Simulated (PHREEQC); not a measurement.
PHREEQC input (ion-association model, phreeqc.dat):

```
SOLUTION 1
  temp 25
  units mmol/kgw
  pH 7 charge
  F 5.2
  K 3.8
  Si 0.3
  C(4) 1 CO2(g) 0
END
```

Output (species under 1e-12 mol/kgw left out):

```
Initial solution 1.

-----------------------------Solution composition------------------------------

	Elements           Molality       Moles

	C(4)              3.396e-02   3.396e-02  Equilibrium with CO2(g)
	F                 5.200e-03   5.200e-03
	K                 3.800e-03   3.800e-03
	Si                3.000e-04   3.000e-04

----------------------------Description of solution----------------------------

                                       pH  =   3.837      Charge balance
                                       pe  =   4.000
    Specific Conductance (µS/cm,  25°C)  = 507
                        Density (g/cm³)  =   0.99759
                               Volume (L)  =   1.00419
                        Activity of water  =   0.999
                 Ionic strength (mol/kgw)  =   4.113e-03
                       Mass of water (kg)  =   1.000e+00
                 Total alkalinity (eq/kg)  =  -1.400e-03
                       Total CO2 (mol/kg)  =   3.396e-02
                       Temperature (°C)  =  25.00
                  Electrical balance (eq)  =   1.208e-15
 Percent error, 100*(Cat-|An|)/(Cat+|An|)  =   0.00
                               Iterations  =  12
                                  Total H  = 1.110140e+02
                                  Total O  = 5.557482e+01

----------------------------Distribution of species----------------------------

                                               Log       Log       Log    mole V
   Species          Molality    Activity  Molality  Activity     Gamma  cm³/mol

   H+              1.549e-04   1.454e-04    -3.810    -3.837    -0.027      0.00
   OH-             7.462e-11   6.957e-11   -10.127   -10.158    -0.030     -4.07
   H2O             5.551e+01   9.993e-01     1.744    -0.000     0.000     18.07
C(4)          3.396e-02
   CO2             3.381e-02   3.384e-02    -1.471    -1.471     0.000     34.43
   HCO3-           1.107e-04   1.034e-04    -3.956    -3.985    -0.029     24.72
   (CO2)2          2.100e-05   2.102e-05    -4.678    -4.677     0.000     68.87
   CO3-2           4.373e-11   3.337e-11   -10.359   -10.477    -0.117     -5.15
F             5.200e-03
   F-              3.519e-03   3.280e-03    -2.454    -2.484    -0.030     -1.28
   HF              7.146e-04   7.153e-04    -3.146    -3.146     0.000     12.50
   SiF6-2          1.579e-04   1.202e-04    -3.802    -3.920    -0.118     42.69
   HF2-            9.649e-06   9.003e-06    -5.016    -5.046    -0.030     22.09
K             3.800e-03
   K+              3.800e-03   3.543e-03    -2.420    -2.451    -0.030      9.04
Si            3.000e-04
   SiF6-2          1.579e-04   1.202e-04    -3.802    -3.920    -0.118     42.69
   H4SiO4          1.421e-04   1.422e-04    -3.847    -3.847     0.000     52.08
   H3SiO4-         1.546e-10   1.443e-10    -9.811    -9.841    -0.030     28.00

------------------------------Saturation indices-------------------------------

  Phase               SI** log IAP   log K(298 K,   1 atm)

  Chalcedony       -0.29     -3.85   -3.55  SiO2
  CO2(g)           -0.00     -1.47   -1.47  CO2	 Pressure   1.0 atm, phi 0.994
  H2(g)           -15.72    -18.82   -3.10  H2
  H2O(g)           -1.50     -0.00    1.50  H2O
  O2(g)           -51.84    -54.73   -2.89  O2
  Quartz            0.13     -3.85   -3.98  SiO2
  SiO2(a)          -1.13     -3.85   -2.71  SiO2

**For a gas, SI = log10(fugacity). Fugacity = pressure * phi / 1 atm.
  For ideal gases, phi = 1.
```

Precipitation was switched off in this run. The solution is supersaturated, for example in Quartz (slow to form), so a real one may precipitate; this is no full list. Species that the database lacks are ignored. SiF6-2 is the database's only silicon fluoride. Rows of some solids may be left out of the saturation table. The pe isn't typed and stays at its default of 4, so the indices of metals, sulfur and redox gases mean little. The printed conductance leaves out ions that have no diffusion coefficient in the database.
